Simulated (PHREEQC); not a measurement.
**Acid mine or pickling water (model solution)**

Model water analysis in mg/kgw, 25 °C, pH 1.83, pe 8.4: Na 10.4; K 10.2; Ca 370; Mg 9.52; Cl 278; S(6) as SO4 2020; Pb 0.731; O(0) (dissolved oxygen) 3.09; Cu(2) 1.83; Ba 2.75; Sr 1.93; Fe(3) 15.4.

Valence states are taken as typed.

Model: ion-association model, wateq4f.dat, run in PHREEQC.

Precipitation was switched off in this run.

Q: Estimate the ionic strength.

A: ionic strength 0.0500 mol/kgw.

Q: In which forms is Fe present?

A: FeSO4+ 79 %, Fe(SO4)2- 7.8 %, FeHSO4+2 5.7 %, Fe+3 5.5 %, FeOH+2 1.2 %, FeCl+2 0.5 % of the Fe.

Examples of supersaturated solids here: Barite, Hematite (slow to form). Others may be too.
